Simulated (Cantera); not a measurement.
An adiabatic, constant-pressure homogeneous reactor starts with 4.79 % C2H4, 20.0 % O2, 75.2 % N2, at 1275 K and 285 Torr.

Model: GRI-Mech 3.0 (53 species, 325 reactions), integrated in Cantera. GRI-Mech 3.0 was tuned for natural gas; its chemistry of ethylene as a main component is partial and can be far from experiment.

One state of this run: T (K) = 2539; x C2H4 = <1e-12; x O2 = 0.0559; x H = 0.00308; x HO2 = 4.14e-6; x HCO = 3.50e-9. x: mole fraction; the columns are a selection and need not sum to one.

Question: Which value of t (s) does it belong to?
A. 0.914
B. 6.00e-6
C. 0.00136
D. 1.78e-5

Answer: A, 0.914
